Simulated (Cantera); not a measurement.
**Equilibrium for hydrogen reduction and annealing atmospheres: FeS + H2 + N2**

Feed: 1 mol FeS, a varied amount of H2, 1.2 mol N2, at 10.0 mbar.

Cantera equilibrium calculation (NASA polynomials, part measured and part estimated; ideal gas, pure solids and liquids). Candidate condensed phases: Fe, FeS, FeS2, S; 16 gas species. Metal and sulfide melt together well below either melting point, which pure phases cannot show. Mutual solubility and eutectic melting of coexisting phases are not modelled. FeS: taken at fixed stoichiometry. The numbers say what is thermodynamically allowed, not how fast it happens.

Stable condensed phases:

```
T in °C \ n(H2) in mol
          83 110 130 170 220 270 350 440
   1827    A   A   A   A   A   A   A   A
   1727    A   A   A   A   A   A   A   A
   1627    B   A   A   A   A   A   A   A
   1527    B   B   B   B   B   B   A   A
   1427    B   B   B   B   B   B   B   B
   1327    B   B   B   B   B   B   B   B
   1227    B   B   B   B   B   B   B   B
   1127    C   B   B   B   B   B   B   B
   1027    C   C   C   B   B   B   B   B
    927    C   C   C   C   C   B   B   B
    827    C   C   C   C   C   C   C   B
    727    C   C   C   C   C   C   C   C
```

A: gas only; B: Fe; C: Fe + FeS.
